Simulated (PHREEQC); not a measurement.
PHREEQC input (ion-association model, wateq4f.dat):

```
SOLUTION_SPECIES
  PO4-3 + 3H+ = H3PO4  # constants of phreeqc.dat
    -log_k 21.721
    -delta_h -10.1 kJ
SOLUTION 1
  temp 4
  units mol/kgw
  pH 7 charge
  F 0.26
  P 0.016
  K 0.032
END
```

Output (species under 1e-10 mol/kgw left out):

```
Initial solution 1.

-----------------------------Solution composition------------------------------

	Elements           Molality       Moles

	F                 2.600e-01   2.600e-01
	K                 3.200e-02   3.200e-02
	P                 1.600e-02   1.600e-02

----------------------------Description of solution----------------------------

                                       pH  =   2.242      Charge balance
                                       pe  =   4.000
                        Activity of water  =   0.996
                 Ionic strength (mol/kgw)  =   3.860e-02
                       Mass of water (kg)  =   1.000e+00
                 Total alkalinity (eq/kg)  =  -2.440e-01
                       Temperature (°C)  =   4.00
                  Electrical balance (eq)  =   5.324e-11
 Percent error, 100*(Cat-|An|)/(Cat+|An|)  =   0.00
                               Iterations  =  10
                                  Total H  = 1.112884e+02
                                  Total O  = 5.557022e+01

----------------------------Distribution of species----------------------------

                                               Log       Log       Log    mole V
   Species          Molality    Activity  Molality  Activity     Gamma  cm³/mol

   H+              6.598e-03   5.726e-03    -2.181    -2.242    -0.062      0.00
   H2O             5.551e+01   9.958e-01     1.744    -0.002     0.000     18.02
F             2.600e-01
   HF              1.052e-01   1.061e-01    -0.978    -0.974     0.004     (0)
   H2F2            5.982e-02   6.036e-02    -1.223    -1.219     0.004     (0)
   F-              2.127e-02   1.772e-02    -1.672    -1.751    -0.079     (0)
   HF2-            6.941e-03   5.784e-03    -2.159    -2.238    -0.079     (0)
K             3.200e-02
   K+              3.200e-02   2.670e-02    -1.495    -1.574    -0.079     (0)
   KHPO4-          5.165e-09   4.375e-09    -8.287    -8.359    -0.072     (0)
P             1.600e-02
   H2PO4-          1.039e-02   8.797e-03    -1.984    -2.056    -0.072     (0)
   H3PO4           5.615e-03   5.665e-03    -2.251    -2.247     0.004     (0)
   HPO4-2          1.654e-07   8.404e-08    -6.782    -7.075    -0.294     (0)
   KHPO4-          5.165e-09   4.375e-09    -8.287    -8.359    -0.072     (0)

------------------------------Saturation indices-------------------------------

  Phase               SI** log IAP   log K(277 K,   1 atm)

  H2(g)           -12.48    -15.54   -3.05  H2
  H2O(g)           -2.10     -0.00    2.09  H2O
  O2(g)           -65.90    -68.60   -2.70  O2

**For a gas, SI = log10(fugacity). Fugacity = pressure * phi / 1 atm.
  For ideal gases, phi = 1.
```

No solid was allowed to form. wateq4f.dat counts part of the HF as a dimer, H2F2, which phreeqc.dat doesn't know; its constant is uncertain. H3PO4, which wateq4f.dat lacks, is added to it with the constant of phreeqc.dat. At this temperature some constants are extrapolated from 25 °C, and those without enthalpy data are left unchanged. Rows of some solids may be left out of the saturation table. The pe isn't typed and stays at its default of 4, so the indices of metals, sulfur and redox gases mean little. Solids whose constants lack an enthalpy keep their 25 °C log K in the table.
